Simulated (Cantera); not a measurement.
Counterflow diffusion flame

A counterflow diffusion flame at 3.00 bar, nozzles 20 mm apart: fuel side C₂H₄ : N₂ = 1 : 1.8 (molar parts) at 350 K, oxidiser side O₂ : N₂ = 0.22 : 0.78 (molar parts) at 675 K, fuel mass flux 1.6 times the oxidiser's; mixture-averaged transport, no radiation.

Detailed kinetics in Cantera: GRI-Mech 3.0 (53 species, 325 reactions). GRI-Mech 3.0 was tuned for natural gas; its chemistry of ethylene as a main component is partial and can be far from experiment. GRI-Mech 3.0 has no aromatics or soot, which form on the fuel side of real flames. The maximum strain rate includes the flame's own expansion and is several times the mean.

| oxidiser flux (kg/m²/s) | max strain (1/s) | mean strain (1/s) | T max (K) | peak x OH | peak x H | peak x NO | peak x CO | peak x C₂H₂ |
|---|---|---|---|---|---|---|---|---|
| 0.75 | 216 | 45.0 | 2295 | 0.00655 | 0.00232 | 0.000527 | 0.0756 | 0.0528 |
| 0.93 | 265 | 55.9 | 2282 | 0.00666 | 0.00243 | 0.000509 | 0.0748 | 0.0524 |
| 1.2 | 338 | 72.1 | 2267 | 0.00677 | 0.00257 | 0.000489 | 0.0740 | 0.0518 |
| 1.4 | 392 | 84.1 | 2259 | 0.00684 | 0.00266 | 0.000477 | 0.0736 | 0.0515 |
| 1.8 | 498 | 108 | 2245 | 0.00695 | 0.00281 | 0.000460 | 0.0731 | 0.0509 |
| 2.2 | 604 | 132 | 2235 | 0.00702 | 0.00294 | 0.000446 | 0.0727 | 0.0505 |
| 2.7 | 735 | 162 | 2224 | 0.00710 | 0.00307 | 0.000431 | 0.0724 | 0.0501 |
| 3.4 | 917 | 204 | 2211 | 0.00716 | 0.00323 | 0.000414 | 0.0721 | 0.0495 |
| 4.2 | 1120 | 252 | 2200 | 0.00721 | 0.00338 | 0.000397 | 0.0719 | 0.0490 |
| 5.2 | 1380 | 312 | 2188 | 0.00725 | 0.00353 | 0.000379 | 0.0717 | 0.0484 |
x: mole fraction; the columns are a selection and need not sum to one.
